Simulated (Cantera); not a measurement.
What does this Cantera script print?

```python
import numpy as np
import cantera as ct

gas_names = """
    H HNO HNO2 HNO3 HO2 H2 H2O H2O2 N NH NH2 NH3 NH2OH NO NO2 NO3 N2 N2H2 N2H4 N2O O OH O2 O3 Si SiH
    SiH2 SiH3 SiH4 SiN SiO SiO2 Si2 Si2N Si3
""".split()
cond_names = """
    H2O(s) H2O(L) Si(cr) Si(L) SiO2(Lqz) SiO2(hqz) SiO2(L) Si2N2O(s) Si3N4(a)
""".split()


# ... load() reads the species with a 1 bar reference pressure and builds the phases ...
atoms = {
    'SiO2': {'Si': 1, 'O': 2},
    'H2': {'H': 2},
    'N2': {'N': 2},
}
top_T = {'Si2N2O(s)': 2100, 'Si3N4(a)': 2400}  # K; cautious upper limits of use, not melting points


# ... equilibrate(T, P, feed) seeds the gas with the atoms and calls Mixture.equilibrate('TP', solver="vcs", rtol=1e-11, max_steps=5000) ...
results = []
feed = {'SiO2': 1, 'H2': 17, 'N2': 2.3}  # mol
for P in [10, 68, 460, 3200, 22000, 150000, 1000000]:
    for T in [1050, 1100, 1150, 1200, 1250, 1300, 1350, 1400, 1450]:
        mix = equilibrate(T, P, feed)
        results.append((T, P, feed, dict(zip(mix.species_names, mix.species_moles))))

for T, P, feed, n in results:
    print(f"{T:7g} {P:10.4g}  " + (" + ".join(c for c in cond_names if n.get(c, 0) > 1e-12) or "gas only"))
```

Output:

```
   1050         10  SiO2(hqz) + Si2N2O(s)
   1100         10  SiO2(hqz) + Si2N2O(s)
   1150         10  SiO2(hqz) + Si2N2O(s)
   1200         10  SiO2(hqz)
   1250         10  SiO2(hqz)
   1300         10  SiO2(hqz)
   1350         10  SiO2(hqz)
   1400         10  SiO2(hqz)
   1450         10  SiO2(hqz)
   1050         68  SiO2(hqz) + Si2N2O(s)
   1100         68  SiO2(hqz) + Si2N2O(s)
   1150         68  SiO2(hqz) + Si2N2O(s)
   1200         68  SiO2(hqz) + Si2N2O(s)
   1250         68  SiO2(hqz)
   1300         68  SiO2(hqz)
   1350         68  SiO2(hqz)
   1400         68  SiO2(hqz)
   1450         68  SiO2(hqz)
   1050        460  SiO2(hqz) + Si2N2O(s)
   1100        460  SiO2(hqz) + Si2N2O(s)
   1150        460  SiO2(hqz) + Si2N2O(s)
   1200        460  SiO2(hqz) + Si2N2O(s)
   1250        460  SiO2(hqz) + Si2N2O(s)
   1300        460  SiO2(hqz) + Si2N2O(s)
   1350        460  SiO2(hqz)
   1400        460  SiO2(hqz)
   1450        460  SiO2(hqz)
   1050       3200  SiO2(hqz) + Si2N2O(s)
   1100       3200  SiO2(hqz) + Si2N2O(s)
   1150       3200  SiO2(hqz) + Si2N2O(s)
   1200       3200  SiO2(hqz) + Si2N2O(s)
   1250       3200  SiO2(hqz) + Si2N2O(s)
   1300       3200  SiO2(hqz) + Si2N2O(s)
   1350       3200  SiO2(hqz) + Si2N2O(s)
   1400       3200  SiO2(hqz) + Si2N2O(s)
   1450       3200  SiO2(hqz)
   1050    2.2e+04  SiO2(hqz) + Si2N2O(s)
   1100    2.2e+04  SiO2(hqz) + Si2N2O(s)
   1150    2.2e+04  SiO2(hqz) + Si2N2O(s)
   1200    2.2e+04  SiO2(hqz) + Si2N2O(s)
   1250    2.2e+04  SiO2(hqz) + Si2N2O(s)
   1300    2.2e+04  SiO2(hqz) + Si2N2O(s)
   1350    2.2e+04  SiO2(hqz) + Si2N2O(s)
   1400    2.2e+04  SiO2(hqz) + Si2N2O(s)
   1450    2.2e+04  SiO2(hqz) + Si2N2O(s)
   1050    1.5e+05  SiO2(hqz) + Si2N2O(s)
   1100    1.5e+05  SiO2(hqz) + Si2N2O(s)
   1150    1.5e+05  SiO2(hqz) + Si2N2O(s)
   1200    1.5e+05  SiO2(hqz) + Si2N2O(s)
   1250    1.5e+05  SiO2(hqz) + Si2N2O(s)
   1300    1.5e+05  SiO2(hqz) + Si2N2O(s)
   1350    1.5e+05  SiO2(hqz) + Si2N2O(s)
   1400    1.5e+05  SiO2(hqz) + Si2N2O(s)
   1450    1.5e+05  SiO2(hqz) + Si2N2O(s)
   1050      1e+06  SiO2(hqz) + Si2N2O(s)
   1100      1e+06  SiO2(hqz) + Si2N2O(s)
   1150      1e+06  SiO2(hqz) + Si2N2O(s)
   1200      1e+06  SiO2(hqz) + Si2N2O(s)
   1250      1e+06  SiO2(hqz) + Si2N2O(s)
   1300      1e+06  SiO2(hqz) + Si2N2O(s)
   1350      1e+06  SiO2(hqz) + Si2N2O(s)
   1400      1e+06  SiO2(hqz) + Si2N2O(s)
   1450      1e+06  SiO2(hqz) + Si2N2O(s)
```

Method: chemical equilibrium by Gibbs-energy minimisation in Cantera with the NASA 1993 tables (ideal gas, pure condensed phases). N2 is the only nitrogen source here; it is nearly inert below about 1500 K, so the nitride shown seldom forms there in practice. Mutual solubility and eutectic melting of coexisting phases are not modelled. The tables hold silica as quartz up to 1696 K and as liquid above; real silica turns to tridymite and cristobalite and melts near 1996 K.
